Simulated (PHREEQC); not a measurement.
PHREEQC input (ion-association model, wateq4f.dat):

```
SOLUTION_MASTER_SPECIES
  An  An-  0  An  62.0  # stands for a non-complexing anion
SOLUTION_SPECIES
  An- = An-
    -log_k 0
    -gamma 3.0 0
PHASES
  Fix_H+
    H+ = H+
    -log_k 0
SOLUTION 1
  temp 25
  units mmol/kgw
  pH 7 charge
  S(6) 0.00019
  Cu(2) 0.00019
  Cl 0.23
  Ni 0.005
  Sr 0.11
  Na 300
  An 300
END
SELECTED_OUTPUT 1
  -reset false
  -pH true
  -pe true
  -ionic_strength true
  -water true
  -totals Cl Cu Na Ni S Sr Cu(1) Cu(2) S(-2) S(6)
  -molalities Hfo_wOH Hfo_wOH2+ Hfo_wO- Hfo_sOH Hfo_sOH2+ Hfo_sO- Hfo_wSO4- Hfo_wOHSO4-2 Hfo_sONi+ Hfo_wONi+
    Hfo_sOHSr+2 Hfo_wOSr+ Hfo_wOSrOH Hfo_sOCu+ Hfo_wOCu+
  -saturation_indices Celestite Tenorite Brochantite Antlerite Atacamite Ni(OH)2 Ni4(OH)6SO4 Halite Mirabilite Chalcanthite
    Morenosite
USER_PUNCH 1
  -headings sigma psi
  10 PUNCH EDL("sigma", "Hfo"), EDL("psi", "Hfo")
PRINT
  -reset false
USE solution 1
SURFACE 1
  Hfo_wOH 5.39326e-05 600 0.024
  Hfo_sOH 1.34831e-06
EQUILIBRIUM_PHASES 1
  Fix_H+ -3 HAn 10
    -force_equality true
  O2(g) -0.68 10
END
# ... the last block is repeated for the other 12 points of pH, with NaOH or the acid as the point needs
```

Selected output (columns that matter, 9 of 13 rows; pH added in front):

```
pH	mu	Cu	Na	Ni	S	Sr	si_Celestite	si_Tenorite	si_Brochantite	si_Antlerite	si_Atacamite	si_Ni(OH)2	si_Ni4(OH)6SO4	si_Halite
3	0.30165	1.9e-07	0.3	5e-06	1.2493e-07	0.00011	-5.5201	-8.8839	-34.059	-25.741	-16.678	-10.649	-45.041	-6.0504
4.33	0.30043	1.8856e-07	0.3	4.9999e-06	1.3671e-07	0.00011	-5.4697	-6.2267	-26.041	-20.38	-12.693	-7.9885	-37.01	-6.0501
5	0.30038	1.6741e-07	0.3	4.9982e-06	1.5845e-07	0.00011	-5.4051	-4.9385	-22.163	-17.791	-10.787	-6.6486	-32.926	-6.0501
5.67	0.30036	6.3916e-08	0.3	4.9744e-06	1.7905e-07	0.00011	-5.3519	-4.0178	-19.767	-16.315	-9.6153	-5.3107	-28.861	-6.0501
7	0.30035	2.0151e-09	0.3	3.8662e-06	1.8961e-07	0.00010998	-5.3271	-3.0607	-18.574	-16.079	-9.031	-2.7604	-21.295	-6.0501
8.33	0.30034	4.352e-09	0.30001	4.2956e-07	1.8999e-07	0.00010986	-5.3267	-2.2701	-18.071	-16.366	-8.7798	-1.0599	-17.152	-6.0501
9	0.30036	8.5108e-09	0.30003	4.8493e-08	1.9e-07	0.00010889	-5.3305	-1.976	-18.235	-16.824	-8.8617	-0.6954	-17.035	-6.05
9.67	0.30041	2.6525e-08	0.3001	1.3984e-08	1.9e-07	0.00010447	-5.3486	-1.4821	-17.599	-16.682	-8.5439	-0.1337	-16.127	-6.05
11	0.3018	1.8134e-07	0.30153	9.928e-07	1.9e-07	9.3219e-05	-5.4006	-0.6508	-16.935	-16.85	-8.2116	1.8342	-10.917	-6.0482
```

Along this series the solution becomes supersaturated in solids that the run did not let form, among them Ni(OH)2. The database's constant for dissolved Cu(OH)2 is higher than later reviews accept. The oxide is taken as insoluble; below pH 4 it would dissolve.
